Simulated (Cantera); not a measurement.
An adiabatic, constant-pressure homogeneous reactor starts with 14.9 % C2H4, 17.9 % O2, 67.2 % N2, equivalence ratio 2.5, at 975 K and 280000 Pa.

Cantera simulation using GRI-Mech 3.0 (53 species, 325 reactions); the numbers are that mechanism's predictions, not measurements. GRI-Mech 3.0 was tuned for natural gas; its chemistry of ethylene as a main component is partial and can be far from experiment. Below about 1000 K GRI-Mech 3.0 lacks low-temperature oxidation paths.

Question: Predict: time of steepest temperature rise; temperature at 0.800 s; equilibrium temperature; x(O2) at 0.800 s; x(OH) at 0.800 s; x(H2) at 0.800 s; x(NO) at 0.800 s.

Answer: 
```json
{
 "time_of_steepest_temperature_rise": "0.314 s",
 "temperature at 0.800 s": "2181 K",
 "equilibrium_temperature": "2181 K",
 "x(O2) at 0.800 s": "1.43e-8 (gas-phase equilibrium 1.43e-8)",
 "x(OH) at 0.800 s": "3.58e-5 (gas-phase equilibrium 3.58e-5)",
 "x(H2) at 0.800 s": "0.196 (gas-phase equilibrium 0.196)",
 "x(NO) at 0.800 s": "3.03e-6 (gas-phase equilibrium 2.60e-6)"
}
```
